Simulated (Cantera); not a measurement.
Feed: 1 mol Ti(OiPr)4, 4.8 mol O2, 45 mol N2, 32 mol H2, equilibrated at 1.00 bar.

Method: chemical equilibrium by Gibbs-energy minimisation in Cantera with the NASA 1993 tables (ideal gas, pure condensed phases). Candidate condensed phases: C, C6H6, C7H8, C8H18, H2O, Ti, TiC, TiN, TiO, TiO2, Ti2O3, Ti3O5, Ti4O7; 139 gas species. The feed counts by its element totals alone. Rates play no part. All values below are at 1148 K.

Base state: N2 0.442, H2 0.440, CO 0.111, CH4 0.00461, H2O 0.00234, CO2 0.000497, NH3 4.78e-5, HCN 1.80e-5 (mole fractions); condensed: C(graphite) + TiO2(rutile).

### Question
What changes in the equilibrium state with this change: H2 from 32 to 13 mol?

### Answer
| species | before | after |
|---|---|---|
| N2 | 0.442 | 0.541 |
| H2 | 0.440 | 0.318 |
| CO | 0.111 | 0.136 |
| CH4 | 0.00461 | 0.00240 |
| CO2 | 0.000497 | 0.000751 |
| NH3 | 4.78e-5 | 3.25e-5 |
| H2O | 0.00234 | 0.00208 |
| HCN | 1.80e-5 | 1.69e-5 |
| C(graphite), mol | 0.218 | 0.434 |
| TiO2(rutile), mol | 1.00 | 1.00 |
